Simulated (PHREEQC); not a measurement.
PHREEQC input (ion-association model, phreeqc.dat):

```
SOLUTION 1
  temp 25
  units mmol/kgw
  pH 7 charge
  N(5) 2.85
  Pb 1.3
  K 0.25
END
```

Output:

```
Initial solution 1.

-----------------------------Solution composition------------------------------

	Elements           Molality       Moles

	K                 2.500e-04   2.500e-04
	N(5)              2.850e-03   2.850e-03
	Pb                1.300e-03   1.300e-03

----------------------------Description of solution----------------------------

                                       pH  =   5.356      Charge balance
                                       pe  =   4.000
    Specific Conductance (µS/cm,  25°C)  = 372
                        Density (g/cm³)  =   0.99743
                               Volume (L)  =   1.00303
                        Activity of water  =   1.000
                 Ionic strength (mol/kgw)  =   4.067e-03
                       Mass of water (kg)  =   1.000e+00
                 Total alkalinity (eq/kg)  =   2.115e-17
                       Temperature (°C)  =  25.00
                  Electrical balance (eq)  =   6.082e-16
 Percent error, 100*(Cat-|An|)/(Cat+|An|)  =   0.00
                               Iterations  =   7
                                  Total H  = 1.110124e+02
                                  Total O  = 5.551477e+01

----------------------------Distribution of species----------------------------

                                               Log       Log       Log    mole V
   Species          Molality    Activity  Molality  Activity     Gamma  cm³/mol

   H+              4.690e-06   4.404e-06    -5.329    -5.356    -0.027      0.00
   OH-             2.464e-09   2.298e-09    -8.608    -8.639    -0.030     -4.07
   H2O             5.551e+01   9.999e-01     1.744    -0.000     0.000     18.07
H(0)          2.744e-22
   H2              1.372e-22   1.373e-22   -21.863   -21.862     0.000     28.61
K             2.500e-04
   K+              2.500e-04   2.332e-04    -3.602    -3.632    -0.030      9.04
N(5)          2.850e-03
   NO3-            2.810e-03   2.619e-03    -2.551    -2.582    -0.031     29.52
   PbNO3+          3.955e-05   3.692e-05    -4.403    -4.433    -0.030     (0)
O(0)          0.000e+00
   O2              0.000e+00   0.000e+00   -48.656   -48.655     0.000     30.40
Pb            1.300e-03
   Pb+2            1.256e-03   9.529e-04    -2.901    -3.021    -0.120    -15.44
   PbNO3+          3.955e-05   3.692e-05    -4.403    -4.433    -0.030     (0)
   PbOH+           4.520e-06   4.219e-06    -5.345    -5.375    -0.030     (0)
   Pb2OH+3         1.674e-07   8.999e-08    -6.776    -7.046    -0.270     (0)
   Pb(OH)2         3.723e-10   3.726e-10    -9.429    -9.429     0.000     (0)
   Pb3(OH)4+2      3.994e-12   3.031e-12   -11.399   -11.518    -0.120     (0)
   Pb(OH)3-        1.041e-15   9.714e-16   -14.983   -15.013    -0.030     (0)
   Pb(OH)4-2       6.658e-22   5.053e-22   -21.177   -21.296    -0.120     (0)

------------------------------Saturation indices-------------------------------

  Phase               SI** log IAP   log K(298 K,   1 atm)

  H2(g)           -18.76    -21.86   -3.10  H2
  H2O(g)           -1.50     -0.00    1.50  H2O
  O2(g)           -45.76    -48.66   -2.89  O2
  Pb(OH)2          -0.46      7.69    8.15  Pb(OH)2

**For a gas, SI = log10(fugacity). Fugacity = pressure * phi / 1 atm.
  For ideal gases, phi = 1.
```

No solid was allowed to form. Rows of some solids may be left out of the saturation table. The pe isn't typed and stays at its default of 4, so the indices of metals, sulfur and redox gases mean little.
